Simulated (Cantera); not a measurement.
A closed system holds: 1 mol CHF₃, 5.9 mol H₂, at 2900 K and 75.0 Torr.

These are equilibrium values from Cantera (NASA tables, ideal gas, pure condensed phases), not measurements of a reactor. Candidate condensed phases: C, C₆H₆, C₇H₈, C₈H₁₈; 95 gas species. Rates play no part.

Base state: H₂ 0.410, HF 0.333, H 0.233, C₂H₂ (acetylene) 0.0189, C₂H 0.00159, C₃ 0.00103, F 0.000971, C₄H₂ 0.000363 (mole fractions); condensed: C(graphite).

Problem. What changes in the equilibrium state with this change: H₂ from 5.9 to 1.1 mol?

Solution. 
```csv
species,before,after
HF,0.333,0.922
H,0.233,0.0452
H₂,0.410,0.0155
C₂H₂ (acetylene),0.0189,0.000713
F,0.000971,0.0138
CF₂,9.48e-7,0.000192
CH₃,1.35e-5,9.92e-8
CH₂,1.75e-5,6.61e-7
"C(graphite), mol",0.585,0.977
```
